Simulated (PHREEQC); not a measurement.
Part of a PHREEQC output (ion-association model, phreeqc.dat) (species under 1e-09 mol/kgw left out):

```
Initial solution 1.

-----------------------------Solution composition------------------------------

	Elements           Molality       Moles

	Cd                9.500e-02   9.500e-02
	Cl                1.902e-01   1.902e-01
	K                 2.200e-04   2.200e-04

----------------------------Description of solution----------------------------

                                       pH  =   5.183      Charge balance
                                       pe  =   4.000
    Specific Conductance (µS/cm,  68°C)  = 15487
                        Density (g/cm³)  =   0.99331
                               Volume (L)  =   1.02428
                        Activity of water  =   0.997
                 Ionic strength (mol/kgw)  =   1.152e-01
                       Mass of water (kg)  =   1.000e+00
                 Total alkalinity (eq/kg)  =   8.894e-18
                       Temperature (°C)  =  68.00
                  Electrical balance (eq)  =   1.471e-15
 Percent error, 100*(Cat-|An|)/(Cat+|An|)  =   0.00
                               Iterations  =   9
                                  Total H  = 1.110124e+02
                                  Total O  = 5.550622e+01

----------------------------Distribution of species----------------------------

                                               Log       Log       Log    mole V
   Species          Molality    Activity  Molality  Activity     Gamma  cm³/mol

   H+              8.124e-06   6.557e-06    -5.090    -5.183    -0.093      0.00
   OH-             3.034e-08   2.225e-08    -7.518    -7.653    -0.135     -3.61
   H2O             5.551e+01   9.968e-01     1.744    -0.001     0.000     18.40
Cd            9.500e-02
   CdCl+           6.019e-02   4.549e-02    -1.220    -1.342    -0.122     14.39
   Cd+2            1.827e-02   5.962e-03    -1.738    -2.225    -0.486    -17.30
   CdCl2           1.494e-02   1.534e-02    -1.826    -1.814     0.012     23.14
   CdCl3-          1.590e-03   1.201e-03    -2.799    -2.920    -0.122     50.75
   CdOHCl          6.196e-06   6.363e-06    -5.208    -5.196     0.012     (0)
   CdOH+           1.619e-06   1.224e-06    -5.791    -5.912    -0.122     (0)
   Cd2OH+3         2.780e-07   2.237e-08    -6.556    -7.650    -1.094     (0)
Cl            1.902e-01
   Cl-             9.537e-02   7.047e-02    -1.021    -1.152    -0.131     18.25
   CdCl+           6.019e-02   4.549e-02    -1.220    -1.342    -0.122     14.39
   CdCl2           1.494e-02   1.534e-02    -1.826    -1.814     0.012     23.14
   CdCl3-          1.590e-03   1.201e-03    -2.799    -2.920    -0.122     50.75
   CdOHCl          6.196e-06   6.363e-06    -5.208    -5.196     0.012     (0)
K             2.200e-04
   K+              2.200e-04   1.619e-04    -3.658    -3.791    -0.133     10.15

------------------------------Saturation indices-------------------------------

  Phase               SI** log IAP   log K(341 K,   1 atm)

  Cd(OH)2          -5.51      8.14   13.65  Cd(OH)2
  H2(g)           -18.54    -21.68   -3.14  H2
  H2O(g)           -0.55     -0.00    0.55  H2O
  O2(g)           -33.81    -36.90   -3.08  O2
  Sylvite          -6.03     -4.94    1.09  KCl

**For a gas, SI = log10(fugacity). Fugacity = pressure * phi / 1 atm.
  For ideal gases, phi = 1.
```

**Question.** What share of the Cl does its main species hold, and what mean charge does dissolved Cl carry?

**Answer.** Cl- holds 50 % of the Cl; over all its species the charge per Cl is -0.19.

No solid was allowed to form. Complexes and solids missing from the database can't appear. Away from 25 °C the constants follow the database's enthalpies or fits; those with neither stay at their 25 °C values. Rows of some solids may be left out of the saturation table. The pe isn't typed and stays at its default of 4, so the indices of metals, sulfur and redox gases mean little. The printed conductance leaves out ions that have no diffusion coefficient in the database. Solids whose constants lack an enthalpy keep their 25 °C log K in the table.
